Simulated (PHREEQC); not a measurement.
PHREEQC input (ion-association model, phreeqc.dat):

```
SOLUTION 1
  temp 25
  units mmol/kgw
  pH 7 charge
  S(6) 3.6
  Al 2.4
  Cl 9.1
  Zn 2.2
  Na 4.7
END
```

Output (species under 1e-10 mol/kgw left out):

```
Initial solution 1.

-----------------------------Solution composition------------------------------

	Elements           Molality       Moles

	Al                2.400e-03   2.400e-03
	Cl                9.100e-03   9.100e-03
	Na                4.700e-03   4.700e-03
	S(6)              3.600e-03   3.600e-03
	Zn                2.200e-03   2.200e-03

----------------------------Description of solution----------------------------

                                       pH  =   4.143      Charge balance
                                       pe  =   4.000
    Specific Conductance (µS/cm,  25°C)  = 1419
                        Density (g/cm³)  =   0.99792
                               Volume (L)  =   1.00307
                        Activity of water  =   1.000
                 Ionic strength (mol/kgw)  =   1.958e-02
                       Mass of water (kg)  =   1.000e+00
                 Total alkalinity (eq/kg)  =  -2.108e-16
                       Temperature (°C)  =  25.00
                  Electrical balance (eq)  =  -7.300e-16
 Percent error, 100*(Cat-|An|)/(Cat+|An|)  =  -0.00
                               Iterations  =  11
                                  Total H  = 1.110126e+02
                                  Total O  = 5.552071e+01

----------------------------Distribution of species----------------------------

                                               Log       Log       Log    mole V
   Species          Molality    Activity  Molality  Activity     Gamma  cm³/mol

   H+              8.080e-05   7.194e-05    -4.093    -4.143    -0.050      0.00
   OH-             1.620e-10   1.407e-10    -9.790    -9.852    -0.061     -3.98
   H2O             5.551e+01   9.997e-01     1.744    -0.000     0.000     18.07
Al            2.400e-03
   AlSO4+          1.320e-03   1.152e-03    -2.879    -2.939    -0.059     (0)
   Al+3            9.507e-04   3.340e-04    -3.022    -3.476    -0.454    -41.69
   AlOH+2          7.806e-05   4.610e-05    -4.108    -4.336    -0.229    -27.45
   Al(SO4)2-       4.553e-05   3.973e-05    -4.342    -4.401    -0.059     (0)
   Al(OH)2+        5.728e-06   5.021e-06    -5.242    -5.299    -0.057     (0)
   AlHSO4+2        1.272e-08   7.348e-09    -7.895    -8.134    -0.238     (0)
   Al(OH)3         1.023e-08   1.028e-08    -7.990    -7.988     0.002     (0)
   Al(OH)4-        3.085e-10   2.693e-10    -9.511    -9.570    -0.059     (0)
Cl            9.100e-03
   Cl-             9.073e-03   7.887e-03    -2.042    -2.103    -0.061     18.18
   ZnCl+           2.697e-05   2.347e-05    -4.569    -4.629    -0.060    -13.89
   ZnCl2           1.930e-07   1.939e-07    -6.714    -6.713     0.002    102.03
   ZnOHCl          3.995e-09   4.013e-09    -8.398    -8.397     0.002     (0)
   ZnCl3-          1.971e-09   1.716e-09    -8.705    -8.766    -0.060     16.94
Na            4.700e-03
   Na+             4.675e-03   4.086e-03    -2.330    -2.389    -0.058     -1.32
   NaSO4-          2.548e-05   2.233e-05    -4.594    -4.651    -0.057     14.68
S(6)          3.600e-03
   SO4-2           1.865e-03   1.091e-03    -2.729    -2.962    -0.233     14.92
   AlSO4+          1.320e-03   1.152e-03    -2.879    -2.939    -0.059     (0)
   ZnSO4           2.815e-04   2.827e-04    -3.551    -3.549     0.002     21.71
   Al(SO4)2-       4.553e-05   3.973e-05    -4.342    -4.401    -0.059     (0)
   NaSO4-          2.548e-05   2.233e-05    -4.594    -4.651    -0.057     14.68
   HSO4-           8.750e-06   7.628e-06    -5.058    -5.118    -0.060     40.38
   Zn(SO4)2-2      4.340e-06   2.507e-06    -5.363    -5.601    -0.238    -12.59
   AlHSO4+2        1.272e-08   7.348e-09    -7.895    -8.134    -0.238     (0)
Zn            2.200e-03
   Zn+2            1.887e-03   1.106e-03    -2.724    -2.956    -0.232    -25.04
   ZnSO4           2.815e-04   2.827e-04    -3.551    -3.549     0.002     21.71
   ZnCl+           2.697e-05   2.347e-05    -4.569    -4.629    -0.060    -13.89
   Zn(SO4)2-2      4.340e-06   2.507e-06    -5.363    -5.601    -0.238    -12.59
   ZnCl2           1.930e-07   1.939e-07    -6.714    -6.713     0.002    102.03
   ZnOH+           1.933e-08   1.685e-08    -7.714    -7.773    -0.060     (0)
   ZnOHCl          3.995e-09   4.013e-09    -8.398    -8.397     0.002     (0)
   ZnCl3-          1.971e-09   1.716e-09    -8.705    -8.766    -0.060     16.94

------------------------------Saturation indices-------------------------------

  Phase               SI** log IAP   log K(298 K,   1 atm)

  Al(OH)3(a)       -1.85      8.95   10.80  Al(OH)3
  Gibbsite          0.84      8.95    8.11  Al(OH)3
  H2(g)           -16.34    -19.44   -3.10  H2
  H2O(g)           -1.50     -0.00    1.50  H2O
  Halite           -6.06     -4.49    1.57  NaCl
  O2(g)           -50.62    -53.51   -2.89  O2
  Zn(OH)2(e)       -6.17      5.33   11.50  Zn(OH)2

**For a gas, SI = log10(fugacity). Fugacity = pressure * phi / 1 atm.
  For ideal gases, phi = 1.
```

This is a speciation only: nothing precipitates in the calculation. The solution is supersaturated, for example in Gibbsite (slow to form), so a real one may precipitate; this is no full list. Rows of some solids may be left out of the saturation table. The pe isn't typed and stays at its default of 4, so the indices of metals, sulfur and redox gases mean little. The printed conductance leaves out ions that have no diffusion coefficient in the database.
